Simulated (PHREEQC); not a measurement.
PHREEQC input (ion-association model, phreeqc.dat):

```
SOLUTION 1
  temp 20
  units mmol/kgw
  pH 7 charge
  F 16.16
  N(-3) 4.73
  Si 2.3
  Cl 7.2
END
```

Output (species under 1e-12 mol/kgw left out):

```
Initial solution 1.

-----------------------------Solution composition------------------------------

	Elements           Molality       Moles

	Cl                7.200e-03   7.200e-03
	F                 1.616e-02   1.616e-02
	N(-3)             4.730e-03   4.730e-03
	Si                2.300e-03   2.300e-03

----------------------------Description of solution----------------------------

                                       pH  =   2.193      Charge balance
                                       pe  =   4.000
    Specific Conductance (µS/cm,  20°C)  = 2790
                        Density (g/cm³)  =   0.99859
                               Volume (L)  =   1.00215
                        Activity of water  =   1.000
                 Ionic strength (mol/kgw)  =   1.395e-02
                       Mass of water (kg)  =   1.000e+00
                 Total alkalinity (eq/kg)  =  -1.863e-02
                       Temperature (°C)  =  20.00
                  Electrical balance (eq)  =   2.602e-11
 Percent error, 100*(Cat-|An|)/(Cat+|An|)  =   0.00
                               Iterations  =   8
                                  Total H  = 1.110422e+02
                                  Total O  = 5.550695e+01

----------------------------Distribution of species----------------------------

                                               Log       Log       Log    mole V
   Species          Molality    Activity  Molality  Activity     Gamma  cm³/mol

   H+              7.102e-03   6.414e-03    -2.149    -2.193    -0.044      0.00
   OH-             1.204e-12   1.067e-12   -11.919   -11.972    -0.053     -4.24
   H2O             5.551e+01   9.996e-01     1.744    -0.000     0.000     18.05
Cl            7.200e-03
   Cl-             7.200e-03   6.385e-03    -2.143    -2.195    -0.052     17.98
F             1.616e-02
   HF              3.053e-03   3.063e-03    -2.515    -2.514     0.001     12.26
   SiF6-2          2.117e-03   1.335e-03    -2.674    -2.874    -0.200     42.54
   F-              3.930e-04   3.481e-04    -3.406    -3.458    -0.053     -1.31
   HF2-            4.416e-06   3.924e-06    -5.355    -5.406    -0.051     21.89
N(-3)         4.730e-03
   NH4+            4.730e-03   4.173e-03    -2.325    -2.380    -0.054     17.86
   NH3             2.580e-10   2.588e-10    -9.588    -9.587     0.001     24.19
Si            2.300e-03
   SiF6-2          2.117e-03   1.335e-03    -2.674    -2.874    -0.200     42.54
   H4SiO4          1.825e-04   1.831e-04    -3.739    -3.737     0.001     52.53
   H3SiO4-         3.962e-12   3.518e-12   -11.402   -11.454    -0.052     27.91

------------------------------Saturation indices-------------------------------

  Phase               SI** log IAP   log K(293 K,   1 atm)

  Chalcedony       -0.13     -3.74   -3.61  SiO2
  H2(g)           -12.43    -15.51   -3.09  H2
  H2O(g)           -1.63     -0.00    1.63  H2O
  NH3(g)          -11.49     -9.59    1.90  NH3
  O2(g)           -60.14    -62.99   -2.85  O2
  Quartz            0.32     -3.74   -4.06  SiO2
  SiO2(a)          -0.98     -3.74   -2.75  SiO2

**For a gas, SI = log10(fugacity). Fugacity = pressure * phi / 1 atm.
  For ideal gases, phi = 1.
```

This is a speciation only: nothing precipitates in the calculation. Saturation is exceeded, for instance for Quartz (slow to form); the values hold only as long as no solid forms. Complexes and solids missing from the database can't appear. SiF6-2 is the database's only silicon fluoride. Rows of some solids may be left out of the saturation table. The pe isn't typed and stays at its default of 4, so the indices of metals, sulfur and redox gases mean little. The printed conductance leaves out ions that have no diffusion coefficient in the database.
